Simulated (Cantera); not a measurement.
What does this Cantera script print?

```python
import numpy as np
import cantera as ct

gas_names = """
    O2 S2
""".split()
cond_names = """
    Fe(c) FeO(s) FeS(L) Fe2O3(s) Fe3O4(s)
""".split()


# ... load() reads the species with a 1 bar reference pressure and builds the phases ...
species = {s.name: s for s in load("nasa_gas.yaml", gas_names) + load("nasa_condensed.yaml", cond_names)}
T = 1600
g = {n: (s.thermo.h(T) - T * s.thermo.s(T)) / (ct.gas_constant * T * np.log(10)) for n, s in species.items()}
valid = cond_names  # the entries whose range holds T


def stable(la, lb):
    # potentials (over RT ln 10) of the two non-metals from log10 p(O2) and log10 p(S2) in bar
    mu = {}
    mu["O"] = (g["O2"] + la) / 2
    mu["S"] = (g["S2"] + lb) / 2
    cost = {}
    for n in valid:
        c = species[n].composition
        cost[n] = (g[n] - sum(c.get(e, 0) * m for e, m in mu.items())) / c["Fe"]
    return min(cost, key=cost.get)


results = []
for lb in [1, -0.1, -1.2, -2.2, -3.3, -4.4, -5.5, -6.6, -7.7, -8.8, -9.8, -10.9, -12]:
    row = [stable(la, lb) for la in [-14, -13.2, -12.4, -11.5, -10.7, -9.9, -9.1, -8.2, -7.4, -6.6, -5.8, -4.9, -4.1, -3.3, -2.5, -1.6, -0.8, 0]]
    results.append(row)
    print(f"{lb:6.1f}  " + " ".join(f"{valid.index(n):x}" for n in row))
print("key: " + ", ".join(f"{i:x} {n}" for i, n in enumerate(valid)))
```

Output:

```
   1.0  2 2 2 2 2 2 2 2 2 2 4 4 4 4 4 4 3 3
  -0.1  2 2 2 2 2 2 2 2 2 4 4 4 4 4 4 4 3 3
  -1.2  2 2 2 2 2 2 2 2 1 4 4 4 4 4 4 4 3 3
  -2.2  2 2 2 2 2 2 2 1 1 4 4 4 4 4 4 4 3 3
  -3.3  2 2 2 2 2 1 1 1 1 4 4 4 4 4 4 4 3 3
  -4.4  0 0 0 0 1 1 1 1 1 4 4 4 4 4 4 4 3 3
  -5.5  0 0 0 0 1 1 1 1 1 4 4 4 4 4 4 4 3 3
  -6.6  0 0 0 0 1 1 1 1 1 4 4 4 4 4 4 4 3 3
  -7.7  0 0 0 0 1 1 1 1 1 4 4 4 4 4 4 4 3 3
  -8.8  0 0 0 0 1 1 1 1 1 4 4 4 4 4 4 4 3 3
  -9.8  0 0 0 0 1 1 1 1 1 4 4 4 4 4 4 4 3 3
 -10.9  0 0 0 0 1 1 1 1 1 4 4 4 4 4 4 4 3 3
 -12.0  0 0 0 0 1 1 1 1 1 4 4 4 4 4 4 4 3 3
key: 0 Fe(c), 1 FeO(s), 2 FeS(L), 3 Fe2O3(s), 4 Fe3O4(s)
```

Standard-state values (1 bar) from the NASA 1993 polynomials, evaluated with Cantera. FeO, FeS: taken at fixed stoichiometry. Part of the grid cannot be reached: there another gas would pass 10 bar, or a non-metal would condense.
